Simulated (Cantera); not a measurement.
Source: NASA polynomial tables (part measured, part estimated), evaluated in Cantera. Values are per mole of reaction as written; species without (g) are pure solids or liquids, kept so even where they would boil at 1 bar.

H2O2(g) + Hg ⇌ H2O(g) + HgO

| T (K) | ΔH° (kJ) | ΔS° (J/K) | ΔG° (kJ) | log10 K |
|---|---|---|---|---|
| 523 | [?] | [?] | [?] | [?] |
| 548 | [?] | [?] | [?] | [?] |
| 573 | -193.9 | -45.7 | -167.7 | 15.28 |
| 598 | [?] | [?] | [?] | [?] |
| 623 | [?] | [?] | [?] | [?] |
| 648 | -193.1 | -44.5 | -164.3 | 13.24 |
| 673 | -192.9 | -44.1 | -163.2 | 12.66 |
| 698 | -192.6 | -43.7 | -162.1 | 12.13 |

### Question
What belongs in the gaps?

### Answer

- 523, ΔH° (kJ): -194.3
- 523, ΔS° (J/K): -46.6
- 523, ΔG° (kJ): -170.0
- 523, log10 K: 16.98
- 548, ΔH° (kJ): -194.1
- 548, ΔS° (J/K): -46.2
- 548, ΔG° (kJ): -168.8
- 548, log10 K: 16.09
- 598, ΔH° (kJ): -193.6
- 598, ΔS° (J/K): -45.3
- 598, ΔG° (kJ): -166.5
- 598, log10 K: 14.55
- 623, ΔH° (kJ): -193.4
- 623, ΔS° (J/K): -44.9
- 623, ΔG° (kJ): -165.4
- 623, log10 K: 13.87
